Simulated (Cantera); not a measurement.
# Equilibrium for thermal oxidation and active oxidation of silicon: Si + H2O + H2

A closed system holds: 1 mol Si, a varied amount of H2O, 720 mol H2, equilibrated at 0.133 bar.

Equilibrium computed with Cantera from the NASA thermochemical tables; the gas is ideal and each condensed phase is pure. Candidate condensed phases: H2O, Si, SiO2; 18 gas species. Mutual solubility and eutectic melting of coexisting phases are not modelled. The tables hold silica as quartz up to 1696 K and as liquid above; real silica turns to tridymite and cristobalite and melts near 1996 K. Gases not in the tables: Si(OH)4. Kinetics and transport are ignored.

Stable condensed phases:

```
T in K \ n(H2O) in mol
         0.0047  0.012  0.028  0.069   0.17   0.41      1
   2223       A      A      A      A      A      A      A
   2123       A      A      A      A      A      A      A
   2023       B      B      B      B      B      B      A
   1923       B      B      B      B      B      B      A
   1823       B      B      B      B      B      B      A
   1723       B      B      B      B      B      B      A
   1623       B      B      B      B      B      B      A
   1523       B      B      B      B      B      B      A
   1423       B      B      B      B      B      B      C
   1323       B      B      B      B      C      C      C
   1223       B      C      C      C      C      C      C
   1123       C      C      C      C      C      C      C
   1023       C      C      C      C      C      C      C
```

A: gas only; B: Si; C: Si + SiO2.
